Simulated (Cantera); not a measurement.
A closed system holds: 1 mol acetone, 40 mol H2, 0.37 mol N2, equilibrated at 2575 K and 1.33 mbar.

Cantera equilibrium calculation (NASA polynomials, part measured and part estimated; ideal gas, pure solids and liquids). Candidate condensed phases: C, C6H6, C7H8, C8H18, H2O; 136 gas species. The feed counts by its element totals alone. Equilibrium is a limit: real reactors are often held back by kinetics, nucleation or transport.

Base state: H 0.586, H2 0.382, CO 0.0159, C2H2 (acetylene) 0.00562, N2 0.00387, HCN 0.00327, C3 0.00116, C2H 0.000722 (mole fractions); condensed: C(graphite).

Problem. What changes in the equilibrium state with this change: temperature from 2575 K to 2525 K?

Solution. 
```tsv
species	before	after
H	0.586	0.516
H2	0.382	0.452
CO	0.0159	0.0167
C2	0.000108	5.07e-5
C3	0.00116	0.000548
C	0.000340	0.000175
C2H	0.000722	0.000469
C(graphite), mol	0.685	0.936
```

Problem. What changes in the equilibrium state with this change: acetone replaced by CH4?

Solution. 
| species | before | after |
|---|---|---|
| H | 0.586 | 0.594 |
| H2 | 0.382 | 0.392 |
| C2H2 (acetylene) | 0.00562 | 0.00441 |
| CO | 0.0159 | 0 |
| C4H2 | 3.42e-5 | 2.05e-5 |
| C3 | 0.00116 | 0.000774 |
| C(graphite), mol | 0.685 | 0 |

Problem. What changes in the equilibrium state with this change: N2 from 0.37 to 0.72 mol?

Solution. 
```tsv
species	before	after
H	0.586	0.584
H2	0.382	0.378
CO	0.0159	0.0158
N2	0.00387	0.00842
CN	0.000322	0.000474
HCN	0.00327	0.00480
C(graphite), mol	0.685	0.565
```
